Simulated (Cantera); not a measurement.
Feed: 1 mol CH3SiH3, a varied amount of HCl, 4.3 mol H2, equilibrated at 13.3 mbar.

Method: chemical equilibrium by Gibbs-energy minimisation in Cantera with the NASA 1993 tables (ideal gas, pure condensed phases). Candidate condensed phases: C, C6H6, C7H8, C8H18, Si, SiC; 109 gas species. The feed counts by its element totals alone. The tables' values for SiCl3 are old estimates. Kinetics and transport are ignored.

Stable condensed phases, one row left out:

```
T in °C \ n(HCl) in mol
         0.21 0.25 0.29 0.35 0.42  0.5 0.59 0.71 0.84    1
   1500     A    A    A    A    A    B    B    B    B    B
   1400     A    A    A    A    B    B    B    B    B    B
   1350     A    A    A    A    B    B    B    B    B    B
   1300     A    A    A    A    B    B    B    B    B    B
   1250     A    A    A    A    B    B    B    B    B    B
   1200     A    A    A    A    B    B    B    B    B    B
   1150     A    A    A    A    A    B    B    B    B    B
   1100     A    A    A    A    A    A    B    B    B    B
```

A: SiC; B: C + SiC.

**Question.** Give the row for 1450 °C.

**Answer.** 0.21: SiC; 0.25: SiC; 0.29: SiC; 0.35: SiC; 0.42: SiC; 0.5: C + SiC; 0.59: C + SiC; 0.71: C + SiC; 0.84: C + SiC; 1: C + SiC.
